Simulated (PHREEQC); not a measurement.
Make-up at 25 °C: 0.29 mol CdCl2 and 0.0032 mol Na2SO4 per kg of water. Closed to the air; pH follows from the charge balance.

Computed with PHREEQC (ion-association model, phreeqc.dat).

Question: Give the saturation index SI = log(IAP/K) of Halite (NaCl), Cd(OH)2 (Cd(OH)2), before anything precipitates. Which could form?

Answer: Halite -4.71; Cd(OH)2 -5.30. All of them are undersaturated. (pH 5.21.)
